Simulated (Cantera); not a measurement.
Reactions in the system Cr-H-N-O

Cantera with NASA thermochemical tables; ideal gases at 1 bar, condensed phases pure. Values are per mole of reaction as written; species without (g) are pure solids or liquids, kept so even where they would boil at 1 bar.

Cr2O3 + 6 H(g) + 2 N(g) = 2 CrN + 3 H2O(g)

```json
[
 {"T (K)": "648", "ΔH° (kJ)": "-2105.8", "ΔS° (J/K)": "-495.3", "ΔG° (kJ)": "-1784.9", "log10 K": "143.88"},
 {"T (K)": "798", "ΔH° (kJ)": "-2116.9", "ΔS° (J/K)": "-510.6", "ΔG° (kJ)": "-1709.4", "log10 K": "111.89"},
 {"T (K)": "948", "ΔH° (kJ)": "-2127.1", "ΔS° (J/K)": "-522.4", "ΔG° (kJ)": "-1631.9", "log10 K": "89.92"},
 {"T (K)": "1098", "ΔH° (kJ)": "-2136.5", "ΔS° (J/K)": "-531.6", "ΔG° (kJ)": "-1552.8", "log10 K": "73.87"},
 {"T (K)": "1248", "ΔH° (kJ)": "-2144.9", "ΔS° (J/K)": "-538.8", "ΔG° (kJ)": "-1472.5", "log10 K": "61.63"},
 {"T (K)": "1398", "ΔH° (kJ)": "-2152.4", "ΔS° (J/K)": "-544.5", "ΔG° (kJ)": "-1391.3", "log10 K": "51.98"}
]
```
